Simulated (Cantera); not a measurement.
Input: 1 mol SiCl4, 0.8 mol C2H4, a varied amount of H2, held at 1.00 bar.

Points: T (K) = 998, 1148, 1298, 1448, 1598, 1748, 1898, 2048, 2198, 2348, 2498; n(H2) (mol) = 15, 22, 34, 51, 78, 120, 180, 280, 420, 640, 980.

Cantera's Mixture.equilibrate('TP', solver="vcs", rtol=1e-11, max_steps=5000) on the NASA tables stopped like this:

```
ERROR: FAILURE its = 5001!

*******************************************************************************
CanteraError thrown by MultiPhase::equilibrate:
VCS solver failed. Return code: -1
*******************************************************************************
```

What got this run through?

One answer among several that fit: The failure is numerical, not chemical. The same input converged with solver="gibbs", rtol=1e-10, max_steps=50000, and the result passed a check of the equilibrium conditions:
```
    998         15  C(gr) + SiC(b)
    998         22  SiC(b)
    998         34  SiC(b)
    998         51  SiC(b)
    998         78  SiC(b)
    998        120  SiC(b)
    998        180  SiC(b)
    998        280  SiC(b)
    998        420  SiC(b)
    998        640  SiC(b)
    998        980  SiC(b)
   1148         15  C(gr) + SiC(b)
   1148         22  C(gr) + SiC(b)
   1148         34  C(gr) + SiC(b)
   1148         51  SiC(b)
   1148         78  SiC(b)
   1148        120  SiC(b)
   1148        180  SiC(b)
   1148        280  SiC(b)
   1148        420  SiC(b)
   1148        640  SiC(b)
   1148        980  SiC(b)
   1298         15  C(gr) + SiC(b)
   1298         22  C(gr) + SiC(b)
   1298         34  C(gr) + SiC(b)
   1298         51  C(gr) + SiC(b)
   1298         78  C(gr) + SiC(b)
   1298        120  SiC(b)
   1298        180  SiC(b)
   1298        280  SiC(b)
   1298        420  SiC(b)
   1298        640  SiC(b)
   1298        980  SiC(b)
   1448         15  C(gr) + SiC(b)
   1448         22  C(gr) + SiC(b)
   1448         34  C(gr) + SiC(b)
   1448         51  C(gr) + SiC(b)
   1448         78  C(gr) + SiC(b)
   1448        120  C(gr) + SiC(b)
   1448        180  C(gr) + SiC(b)
   1448        280  SiC(b)
   1448        420  SiC(b)
   1448        640  SiC(b)
   1448        980  SiC(b)
   1598         15  C(gr) + SiC(b)
   1598         22  C(gr) + SiC(b)
   1598         34  C(gr) + SiC(b)
   1598         51  C(gr) + SiC(b)
   1598         78  C(gr) + SiC(b)
   1598        120  C(gr) + SiC(b)
   1598        180  C(gr) + SiC(b)
   1598        280  C(gr) + SiC(b)
   1598        420  SiC(b)
   1598        640  SiC(b)
   1598        980  SiC(b)
   1748         15  C(gr) + SiC(b)
   1748         22  C(gr) + SiC(b)
   1748         34  C(gr) + SiC(b)
   1748         51  C(gr) + SiC(b)
   1748         78  C(gr) + SiC(b)
   1748        120  C(gr) + SiC(b)
   1748        180  C(gr) + SiC(b)
   1748        280  C(gr) + SiC(b)
   1748        420  C(gr) + SiC(b)
   1748        640  SiC(b)
   1748        980  SiC(b)
   1898         15  C(gr) + SiC(b)
   1898         22  C(gr) + SiC(b)
   1898         34  C(gr) + SiC(b)
   1898         51  C(gr) + SiC(b)
   1898         78  C(gr) + SiC(b)
   1898        120  C(gr) + SiC(b)
   1898        180  C(gr) + SiC(b)
   1898        280  C(gr) + SiC(b)
   1898        420  C(gr) + SiC(b)
   1898        640  SiC(b)
   1898        980  SiC(b)
   2048         15  C(gr) + SiC(b)
   2048         22  C(gr) + SiC(b)
   2048         34  C(gr) + SiC(b)
   2048         51  C(gr) + SiC(b)
   2048         78  C(gr) + SiC(b)
   2048        120  C(gr) + SiC(b)
   2048        180  C(gr) + SiC(b)
   2048        280  SiC(b)
   2048        420  SiC(b)
   2048        640  SiC(b)
   2048        980  SiC(b)
   2198         15  C(gr) + SiC(b)
   2198         22  C(gr) + SiC(b)
   2198         34  C(gr) + SiC(b)
   2198         51  C(gr) + SiC(b)
   2198         78  C(gr) + SiC(b)
   2198        120  SiC(b)
   2198        180  SiC(b)
   2198        280  SiC(b)
   2198        420  SiC(b)
   2198        640  SiC(b)
   2198        980  SiC(b)
   2348         15  C(gr) + SiC(b)
   2348         22  C(gr) + SiC(b)
   2348         34  C(gr) + SiC(b)
   2348         51  C(gr) + SiC(b)
   2348         78  SiC(b)
   2348        120  SiC(b)
   2348        180  SiC(b)
   2348        280  SiC(b)
   2348        420  SiC(b)
   2348        640  SiC(b)
   2348        980  gas only
   2498         15  C(gr) + SiC(b)
   2498         22  C(gr) + SiC(b)
   2498         34  C(gr) + SiC(b)
   2498         51  SiC(b)
   2498         78  SiC(b)
   2498        120  SiC(b)
   2498        180  SiC(b)
   2498        280  gas only
   2498        420  gas only
   2498        640  gas only
   2498        980  gas only
```

The gas is ideal and each condensed phase is pure. The tables' values for SiCl3 are old estimates.
